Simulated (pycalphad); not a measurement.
Effect of Si content in Zr-Si

Source of the numbers: pycalphad with the COST 507 light-alloy database (1999); pressure 1 atm. The data set is of 1999 and partly superseded. Phase fractions are per mole of atoms. Kinetics are ignored, which matters at the lower temperatures.

```tsv
alloy	liquidus (°C)	first solid	solidus (°C)	phases at 227 °C
Zr-23.55Si (at.%)	2039	SI3ZR5	1541	SIZR3 0.94, HCP_A3 0.06
Zr-47.1Si (at.%)	2250	SI4ZR5	2204	SI4ZR5 0.52, SIZR 0.48
Zr-94.2Si (at.%)	1376	DIAMOND_A4	1361	DIAMOND_A4 0.83, SI2ZR 0.17
```

Database names, with the compositions (at.%) that they take in these runs: SI3ZR5: Zr 62 Si 38; SIZR3: Zr 75 Si 25; SI4ZR5: Zr 56 Si 44; SIZR: Zr 50 Si 50; SI2ZR: Si 67 Zr 33. HCP_A3 is hcp; DIAMOND_A4 is diamond (Si).
